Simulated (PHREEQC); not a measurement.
Part of a PHREEQC output (ion-association model, wateq4f.dat) (species under 1e-09 mol/kgw left out):

```
Initial solution 1.

-----------------------------Solution composition------------------------------

	Elements           Molality       Moles

	Cl                1.390e-01   1.390e-01
	Cu(2)             6.500e-02   6.500e-02
	N(5)              1.000e-01   1.000e-01
	Na                9.000e-03   9.000e-03

----------------------------Description of solution----------------------------

                                       pH  =   1.105      Charge balance
                                       pe  =   4.000
                        Activity of water  =   0.993
                 Ionic strength (mol/kgw)  =   2.937e-01
                       Mass of water (kg)  =   1.000e+00
                 Total alkalinity (eq/kg)  =  -1.000e-01
                       Temperature (°C)  =  20.00
                  Electrical balance (eq)  =   7.022e-14
 Percent error, 100*(Cat-|An|)/(Cat+|An|)  =   0.00
                               Iterations  =   9
                                  Total H  = 1.111124e+02
                                  Total O  = 5.580622e+01

----------------------------Distribution of species----------------------------

                                               Log       Log       Log    mole V
   Species          Molality    Activity  Molality  Activity     Gamma  cm³/mol

   H+              1.000e-01   7.844e-02    -1.000    -1.105    -0.105      0.00
   H2O             5.551e+01   9.931e-01     1.744    -0.003     0.000     18.05
Cl            1.390e-01
   Cl-             1.338e-01   9.158e-02    -0.874    -1.038    -0.165     (0)
   CuCl+           4.908e-03   3.393e-03    -2.309    -2.469    -0.160     (0)
   CuCl2           1.476e-04   1.580e-04    -3.831    -3.801     0.029     (0)
   CuCl3-          6.784e-08   4.691e-08    -7.168    -7.329    -0.160     (0)
Cu(2)         6.500e-02
   Cu+2            5.994e-02   1.766e-02    -1.222    -1.753    -0.531     (0)
   CuCl+           4.908e-03   3.393e-03    -2.309    -2.469    -0.160     (0)
   CuCl2           1.476e-04   1.580e-04    -3.831    -3.801     0.029     (0)
   CuCl3-          6.784e-08   4.691e-08    -7.168    -7.329    -0.160     (0)
   CuOH+           3.234e-09   2.236e-09    -8.490    -8.651    -0.160     (0)
N(5)          1.000e-01
   NO3-            1.000e-01   6.625e-02    -1.000    -1.179    -0.179     (0)
Na            9.000e-03
   Na+             9.000e-03   6.547e-03    -2.046    -2.184    -0.138     (0)

------------------------------Saturation indices-------------------------------

  Phase               SI** log IAP   log K(293 K,   1 atm)

  Atacamite        -8.81     -1.24    7.57  Cu2(OH)3Cl
  Cu(OH)2          -8.38      0.45    8.83  Cu(OH)2
  Cu2(OH)3NO3     -10.83     -1.38    9.46  Cu2(OH)3NO3
  H2(g)           -10.21    -13.34   -3.13  H2
  H2O(g)           -1.64     -0.00    1.64  H2O
  Halite           -4.79     -3.22    1.57  NaCl
  Melanothallite   -7.71     -3.83    3.88  CuCl2
  O2(g)           -64.49    -67.35   -2.85  O2
  Tenorite         -7.36      0.45    7.81  CuO

**For a gas, SI = log10(fugacity). Fugacity = pressure * phi / 1 atm.
  For ideal gases, phi = 1.
```

Problem. What share of the Cu does its main species hold, and what mean charge does dissolved Cu carry?

Solution. Cu+2 holds 92 % of the Cu; over all its species the charge per Cu is 1.92.

This is a speciation only: nothing precipitates in the calculation. Rows of some solids may be left out of the saturation table. The pe isn't typed and stays at its default of 4, so the indices of metals, sulfur and redox gases mean little.
